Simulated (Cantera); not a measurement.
**Dilute partial oxidation**

An isothermal, constant-pressure homogeneous reactor starts with C2H6 : O2 : N2 = 0.0051 : 0.024 : 1 (molar parts), equivalence ratio 0.74, at 1450 K and 101000 Pa.

Model: GRI-Mech 3.0 (53 species, 325 reactions), integrated in Cantera. The temperature is held fixed by assumption; the heat of reaction is taken as removed at once.

| t (s) | x C2H6 | x O2 | x HCO | x NO | x O | x H2 |
|---|---|---|---|---|---|---|
| 6.00e-6 | 0.00495 | 0.0233 | <1e-12 | <1e-12 | 1.08e-8 | 5.41e-8 |
| 3.52e-5 | 0.00488 | 0.0233 | 6.45e-10 | <1e-12 | 6.27e-7 | 1.46e-5 |
| 0.000207 | 0.000961 | 0.0207 | 3.29e-6 | 1.73e-8 | 2.75e-5 | 0.00274 |
| 0.00122 | <1e-12 | 0.00727 | 3.40e-9 | 5.08e-6 | 0.000789 | 0.000715 |
| 0.00715 | <1e-12 | 0.00604 | 9.88e-12 | 6.13e-6 | 5.68e-5 | 6.99e-5 |
| 0.0420 | <1e-12 | 0.00595 | <1e-12 | 6.18e-6 | 2.96e-6 | 3.63e-6 |
| 0.247 | <1e-12 | 0.00596 | <1e-12 | 6.20e-6 | 2.95e-7 | 3.47e-7 |
| 1.45 | <1e-12 | 0.00596 | <1e-12 | 6.20e-6 | 1.55e-7 | 1.82e-7 |
| 8.51 | <1e-12 | 0.00596 | <1e-12 | 6.21e-6 | 1.55e-7 | 1.82e-7 |
| 50.0 | <1e-12 | 0.00596 | <1e-12 | 6.27e-6 | 1.55e-7 | 1.82e-7 |
x: mole fraction; the columns are a selection and need not sum to one.

Equilibrium at this temperature and pressure: C2H6 <1e-12, O2 0.00587, HCO <1e-12, NO 0.000177, O 1.54e-7, H2 1.83e-7 (gas phase only).
